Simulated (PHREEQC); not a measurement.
0.33 mol of Quartz (SiO2) reacts with 1 kg of water at 10 °C by the database's rate law, with 3.6 m² per mol, salt factor 1. O2 is buffered at 0.21 atm. CO2 from the air is kept out. No other solid was allowed to form.

Base run: PHREEQC, ion-association model, phreeqc.dat. Each further column changes one thing. The table gives pH.

```tsv
time (s)	base	surface area ten times larger	temperature from 10 to 25 °C
3.12e7	7.27	7.26	7.00
6.25e7	7.26	7.25	6.99
1.25e8	7.26	7.24	6.99
1.56e8	7.26	7.24	6.99
1.88e8	7.26	7.23	6.98
2.50e8	7.26	7.22	6.98
2.81e8	7.26	7.22	6.98
3.44e8	7.26	7.21	6.97
3.75e8	7.26	7.20	6.97
4.06e8	7.26	7.20	6.97
4.69e8	7.26	7.19	6.97
5.00e8	7.26	7.19	6.96
```

At this temperature some constants are extrapolated from 25 °C, and those without enthalpy data are left unchanged.
